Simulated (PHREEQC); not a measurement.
PHREEQC input (ion-association model, phreeqc.dat):

```
SOLUTION 1
  temp 25
  units mol/kgw
  pH 7 charge
  S(6) 0.067
  Mg 0.067
  Cl 0.00198
  Sr 0.00099
END
```

Output (species under 1e-10 mol/kgw left out):

```
Initial solution 1.

-----------------------------Solution composition------------------------------

	Elements           Molality       Moles

	Cl                1.980e-03   1.980e-03
	Mg                6.700e-02   6.700e-02
	S(6)              6.700e-02   6.700e-02
	Sr                9.900e-04   9.900e-04

----------------------------Description of solution----------------------------

                                       pH  =   6.781      Charge balance
                                       pe  =   4.000
    Specific Conductance (µS/cm,  25°C)  = 6156
                        Density (g/cm³)  =   1.00520
                               Volume (L)  =   1.00301
                        Activity of water  =   0.998
                 Ionic strength (mol/kgw)  =   1.380e-01
                       Mass of water (kg)  =   1.000e+00
                 Total alkalinity (eq/kg)  =  -4.733e-17
                       Temperature (°C)  =  25.00
                  Electrical balance (eq)  =   1.980e-16
 Percent error, 100*(Cat-|An|)/(Cat+|An|)  =   0.00
                               Iterations  =   8
                                  Total H  = 1.110124e+02
                                  Total O  = 5.577422e+01

----------------------------Distribution of species----------------------------

                                               Log       Log       Log    mole V
   Species          Molality    Activity  Molality  Activity     Gamma  cm³/mol

   H+              2.037e-07   1.655e-07    -6.691    -6.781    -0.090      0.00
   OH-             8.290e-08   6.107e-08    -7.081    -7.214    -0.133     -3.64
   H2O             5.551e+01   9.982e-01     1.744    -0.001     0.000     18.07
Cl            1.980e-03
   Cl-             1.980e-03   1.471e-03    -2.703    -2.832    -0.129     18.39
Mg            6.700e-02
   Mg+2            3.418e-02   1.282e-02    -1.466    -1.892    -0.426    -21.04
   MgSO4           3.282e-02   3.388e-02    -1.484    -1.470     0.014      5.84
   MgOH+           3.582e-07   2.808e-07    -6.446    -6.552    -0.106     (0)
S(6)          6.700e-02
   SO4-2           3.375e-02   1.127e-02    -1.472    -1.948    -0.476     15.79
   MgSO4           3.282e-02   3.388e-02    -1.484    -1.470     0.014      5.84
   SrSO4           4.290e-04   4.428e-04    -3.368    -3.354     0.014     24.24
   HSO4-           2.375e-07   1.814e-07    -6.624    -6.741    -0.117     40.59
Sr            9.900e-04
   Sr+2            5.610e-04   2.014e-04    -3.251    -3.696    -0.445    -17.05
   SrSO4           4.290e-04   4.428e-04    -3.368    -3.354     0.014     24.24

------------------------------Saturation indices-------------------------------

  Phase               SI** log IAP   log K(298 K,   1 atm)

  Celestite         1.01     -5.64   -6.66  SrSO4
  H2(g)           -21.61    -24.71   -3.10  H2
  H2O(g)           -1.50     -0.00    1.50  H2O
  O2(g)           -40.06    -42.96   -2.89  O2

**For a gas, SI = log10(fugacity). Fugacity = pressure * phi / 1 atm.
  For ideal gases, phi = 1.
```

This is a speciation only: nothing precipitates in the calculation. The solution is supersaturated, for example in Celestite, so a real one may precipitate; this is no full list. Rows of some solids may be left out of the saturation table. The pe isn't typed and stays at its default of 4, so the indices of metals, sulfur and redox gases mean little.
